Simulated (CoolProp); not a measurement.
CF3OCH3 (HFE-143m) at several states: density (kg/m³) from the reference equation and from simpler models built on Tc = 377.9 K, pc = 3.645 MPa, ω = 0.289; each cubic takes its own stable root.

Computed with CoolProp (reference Helmholtz-energy equation of state, Akasaka 2012).

```json
[
 {"T (K)": "325.6", "p (MPa)": "0.0323", "phase": "gas", "reference": "1.200"},
 {"T (K)": "365.8", "p (MPa)": "0.58", "phase": "gas", "reference": "20.49"},
 {"T (K)": "322.3", "p (MPa)": "7.2", "phase": "liquid", "reference": "1053"},
 {"T (K)": "273.3", "p (MPa)": "0.17", "phase": "gas", "reference": "7.952"},
 {"T (K)": "363.3", "p (MPa)": "7.2", "phase": "liquid", "reference": "897.6"}
]
```

How far does each simpler model (Redlich-Kwong, Soave-Redlich-Kwong) lie from the reference over these 5 states: mean and median of the absolute difference, and the worst?


- Redlich-Kwong: mean 8.3 %, median 1.9 %, worst -19.8 % at 363.3 K and 7.2 MPa
- Soave-Redlich-Kwong: mean 7.3 %, median 1.4 %, worst -18.4 % at 363.3 K and 7.2 MPa
